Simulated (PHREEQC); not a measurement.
PHREEQC input (ion-association model, wateq4f.dat):

```
SOLUTION 1
  temp 58
  units mol/kgw
  pH 7 charge
END
SELECTED_OUTPUT 1
  -reset false
  -pH true
  -pe true
  -ionic_strength true
  -water true
  -totals Si
  -molalities H+ H4SiO4 H3SiO4- H2SiO4-2 O2 OH-
  -equilibrium_phases SiO2(a)
PRINT
  -reset false
USE solution 1
REACTION_TEMPERATURE 1
  0 6.7 13.3 20 26.7 33.3 40 46.7 53.3 60 66.7 73.3 80 86.7 93.3 100
EQUILIBRIUM_PHASES 1
  SiO2(a) 0 0.1
  O2(g) -0.68 10
END
```

Selected output (columns that matter, 9 of 16 rows; T (°C) added in front):

```
T (°C)	pH	mu	Si	m_H+	m_H4SiO4	m_OH-	SiO2(a)
0	6.6038	2.4914e-07	0.0011585	2.4914e-07	0.0011582	4.5914e-09	0.098842
13.3	6.4115	3.8802e-07	0.0015422	3.8802e-07	0.0015419	1.0069e-08	0.098458
26.7	6.2442	5.7041e-07	0.0020054	5.7041e-07	0.0020048	1.9971e-08	0.097995
40	6.0998	7.9562e-07	0.0025453	7.9562e-07	0.0025446	3.6068e-08	0.097455
53.3	5.9732	1.065e-06	0.0031685	1.0649e-06	0.0031675	6.0453e-08	0.096832
60	5.9154	1.2168e-06	0.0035146	1.2168e-06	0.0035135	7.6493e-08	0.096486
73.3	5.8108	1.5483e-06	0.0042669	1.5483e-06	0.0042654	1.1683e-07	0.095734
86.7	5.7179	1.9184e-06	0.0051129	1.9184e-06	0.0051112	1.6991e-07	0.094888
100	5.6364	2.3149e-06	0.0060403	2.3149e-06	0.0060382	2.3545e-07	0.093961
```

Away from 25 °C the constants follow the database's enthalpies or fits; those with neither stay at their 25 °C values.
